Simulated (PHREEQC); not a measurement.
Make-up at 25 °C: 0.00098 mol MgCl2, 5.4e-05 mol NaHCO3 and 0.0015 mol KCl per kg of water. Closed to the air; pH follows from the charge balance.

The numbers come from PHREEQC with the ion-association model, wateq4f.dat.

Each row changes one thing in this solution. Precipitation was switched off in this run.

```tsv
case	pH	HCO3- (mol/kgw)	CO2 (mol/kgw)	MgHCO3+ (mol/kgw)	CO3-2 (mol/kgw)	MgOH+ (mol/kgw)	SI of Magnesite (MgCO3)	SI of Brucite (Mg(OH)2)
as made	7.89	5.18e-5	1.40e-6	4.50e-7	2.32e-7	2.23e-7	-1.86	-4.19
MgCl2 from 0.00098 to 0.000882 mol/kgw	7.89	5.19e-5	___	4.09e-7	2.34e-7	2.05e-7	-1.89	___
0.00081 mol/kgw TMAH added	10.76	9.18e-6	3.31e-10	___	3.11e-5	0.000139	+0.18	+1.48
MgCl2 from 0.00098 to 0.0098 mol/kgw	7.65	4.83e-5	2.08e-6	3.03e-6	1.61e-7	9.91e-7	-1.31	-3.82
NaHCO3 from 5.4e-05 to 4.86e-05 mol/kgw	7.87	4.66e-5	1.31e-6	4.05e-7	2.01e-7	2.15e-7	___	-4.23
```

**Question.** Some entries are withheld; supply them.

**Answer.** 
- MgCl2 from 0.00098 to 0.000882 mol/kgw, CO2 (mol/kgw): 1.39e-6
- MgCl2 from 0.00098 to 0.000882 mol/kgw, SI of Brucite (Mg(OH)2): -4.22
- 0.00081 mol/kgw TMAH added, MgHCO3+ (mol/kgw): 6.64e-8
- NaHCO3 from 5.4e-05 to 4.86e-05 mol/kgw, SI of Magnesite (MgCO3): -1.92

Some of these states are supersaturated (in Brucite, Magnesite (slow to form), for instance). (CH3)4N+ isn't in the database: it is added as a free cation with an ion size of 4 Å.
